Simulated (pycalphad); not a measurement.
**Effect of Si content in Mg-Si-Mn**

All values are pycalphad results on the COST 507 light-alloy database (1999) (1 atm), not direct measurements. The database dates from 1999; later assessments differ in places, in temperatures and in the compounds included. Not assessed as a whole: an extrapolation from subsystems, which can miss ternary compounds. Phase fractions are per mole of atoms.

Task: One of these alloys has its liquidus at 1069 K, its solidus at 912 K, and holds hcp 0.98, MN5SI3 0.01, MG2SI 0.01 at 775 K. Which?
(A) Mg-0.54Si-0.9Mn (at.%)
(B) Mg-1.09Si-0.9Mn (at.%)
(C) Mg-0.82Si-0.9Mn (at.%)
(D) Mg-0.27Si-0.9Mn (at.%)
(E) Mg-4.36Si-0.9Mn (at.%)

Result: C, Mg-0.82Si-0.9Mn (at.%). The others: Mg-0.27Si-0.9Mn (at.%), liquidus 1007, solidus 921; Mg-0.54Si-0.9Mn (at.%), liquidus 1039, solidus 912; Mg-1.09Si-0.9Mn (at.%), liquidus 1089, solidus 912; Mg-4.36Si-0.9Mn (at.%), liquidus 1182, solidus 912

Database names, with the compositions (at.%) that they take in these runs: MN5SI3: Mn 62 Si 37; MG2SI: Mg 67 Si 33.
